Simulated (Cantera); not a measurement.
A freely propagating, adiabatic, planar premixed flame of C2H6 : O2 : N2 = 1 : 3.18 : 12 (molar parts), equivalence ratio 1.1, unburnt at 523 K and 10.0 bar; mixture-averaged transport, grid criteria slope 0.08 and curve 0.16, no radiation.

Cantera simulation using GRI-Mech 3.0 (53 species, 325 reactions); the numbers are that mechanism's predictions, not measurements. Burning velocities carry a grid error of a few per cent, more on coarse grids.

x: mole fraction of selected species; z is measured from the peak of heat release.

| z (mm) | T (K) | u (m/s) | x C2H6 | x O2 | x CH3 | x CH2CO | x OH | x HO2 |
|---|---|---|---|---|---|---|---|---|
| -0.144 | 524 | 0.611 | 0.0617 | 0.196 | <1e-8 | 5.23e-8 | <1e-8 | 2.97e-7 |
| -0.0958 | 527 | 0.616 | 0.0616 | 0.196 | <1e-8 | 5.15e-7 | <1e-8 | 1.97e-6 |
| -0.0718 | 540 | 0.633 | 0.0612 | 0.194 | <1e-8 | 3.44e-6 | <1e-8 | 8.89e-6 |
| -0.0479 | 622 | 0.735 | 0.0590 | 0.186 | 1.66e-8 | 4.05e-5 | <1e-8 | 6.34e-5 |
| -0.0239 | 1051 | 1.28 | 0.0410 | 0.142 | 3.53e-5 | 0.000492 | 3.71e-6 | 0.000510 |
| -0.0120 | 1485 | 1.84 | 0.0166 | 0.0960 | 0.000888 | 0.00124 | 0.000131 | 0.000544 |
| 0 | 1905 | 2.39 | 0.000840 | 0.0478 | 0.00140 | 0.00110 | 0.00152 | 0.000175 |
| 0.0120 | 2109 | 2.64 | 1.68e-6 | 0.0216 | 0.000212 | 0.000147 | 0.00460 | 3.76e-5 |
| 0.0239 | 2189 | 2.73 | <1e-8 | 0.0121 | 1.54e-5 | 7.61e-6 | 0.00609 | 1.74e-5 |
| 0.0479 | 2269 | 2.81 | <1e-8 | 0.00659 | 9.20e-8 | 2.62e-8 | 0.00593 | 8.48e-6 |
| 0.0958 | 2338 | 2.89 | <1e-8 | ___ | <1e-8 | <1e-8 | ___ | ___ |
| 0.192 | 2385 | 2.94 | <1e-8 | ___ | <1e-8 | <1e-8 | ___ | ___ |
| 0.383 | 2409 | 2.96 | <1e-8 | 0.000811 | <1e-8 | <1e-8 | 0.00227 | 5.45e-7 |

### Question
Complete the blanks.

### Answer

- 0.0958, x O2: 0.00355
- 0.0958, x OH: 0.00462
- 0.0958, x HO2: 3.73e-6
- 0.192, x O2: 0.00172
- 0.192, x OH: 0.00324
- 0.192, x HO2: 1.42e-6
